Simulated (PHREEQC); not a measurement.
Part of a PHREEQC output (ion-association model, wateq4f.dat) (species under 1e-09 mol/kgw left out):

```
Initial solution 1.

-----------------------------Solution composition------------------------------

	Elements           Molality       Moles

	Ca                3.100e-02   3.100e-02
	Cl                6.200e-02   6.200e-02
	Fe(2)             1.900e-01   1.900e-01
	S(6)              2.270e-01   2.270e-01

----------------------------Description of solution----------------------------

                                       pH  =   1.790      Charge balance
                                       pe  =   4.000
                        Activity of water  =   0.993
                 Ionic strength (mol/kgw)  =   4.868e-01
                       Mass of water (kg)  =   1.000e+00
                 Total alkalinity (eq/kg)  =  -7.400e-02
                       Temperature (°C)  =  20.00
                  Electrical balance (eq)  =   2.129e-13
 Percent error, 100*(Cat-|An|)/(Cat+|An|)  =   0.00
                               Iterations  =   9
                                  Total H  = 1.110864e+02
                                  Total O  = 5.641422e+01

----------------------------Distribution of species----------------------------

                                               Log       Log       Log    mole V
   Species          Molality    Activity  Molality  Activity     Gamma  cm³/mol

   H+              2.116e-02   1.622e-02    -1.674    -1.790    -0.115      0.00
   H2O             5.551e+01   9.927e-01     1.744    -0.003     0.000     18.05
Ca            3.100e-02
   Ca+2            1.587e-02   4.191e-03    -1.799    -2.378    -0.578     (0)
   CaSO4           1.331e-02   1.489e-02    -1.876    -1.827     0.049     (0)
   CaHSO4+         1.816e-03   1.334e-03    -2.741    -2.875    -0.134     (0)
Cl            6.200e-02
   Cl-             5.992e-02   3.880e-02    -1.222    -1.411    -0.189     (0)
   FeCl+           2.079e-03   1.423e-03    -2.682    -2.847    -0.165     (0)
Fe(2)         1.900e-01
   Fe+2            1.046e-01   2.656e-02    -0.981    -1.576    -0.595     (0)
   FeSO4           7.185e-02   8.038e-02    -1.144    -1.095     0.049     (0)
   FeHSO4+         1.151e-02   8.454e-03    -1.939    -2.073    -0.134     (0)
   FeCl+           2.079e-03   1.423e-03    -2.682    -2.847    -0.165     (0)
S(6)          2.270e-01
   SO4-2           8.899e-02   1.868e-02    -1.051    -1.729    -0.678     (0)
   FeSO4           7.185e-02   8.038e-02    -1.144    -1.095     0.049     (0)
   HSO4-           3.951e-02   2.647e-02    -1.403    -1.577    -0.174     (0)
   CaSO4           1.331e-02   1.489e-02    -1.876    -1.827     0.049     (0)
   FeHSO4+         1.151e-02   8.454e-03    -1.939    -2.073    -0.134     (0)
   CaHSO4+         1.816e-03   1.334e-03    -2.741    -2.875    -0.134     (0)

------------------------------Saturation indices-------------------------------

  Phase               SI** log IAP   log K(293 K,   1 atm)

  Gypsum            0.47     -4.11   -4.58  CaSO4:2H2O
  H2(g)           -11.58    -14.71   -3.13  H2
  H2O(g)           -1.64     -0.00    1.64  H2O
  Melanterite      -1.06     -3.33   -2.27  FeSO4:7H2O
  O2(g)           -61.76    -64.61   -2.85  O2
  Portlandite     -21.99      1.20   23.19  Ca(OH)2

**For a gas, SI = log10(fugacity). Fugacity = pressure * phi / 1 atm.
  For ideal gases, phi = 1.
```

Q: What share of the Cl does its main species hold, and what mean charge does dissolved Cl carry?

A: Cl- holds 97 % of the Cl; over all its species the charge per Cl is -0.93.

No solid was allowed to form. The solution is supersaturated, for example in Gypsum, so a real one may precipitate; this is no full list. Complexes and solids missing from the database can't appear. Rows of some solids may be left out of the saturation table. The pe isn't typed and stays at its default of 4, so the indices of metals, sulfur and redox gases mean little.
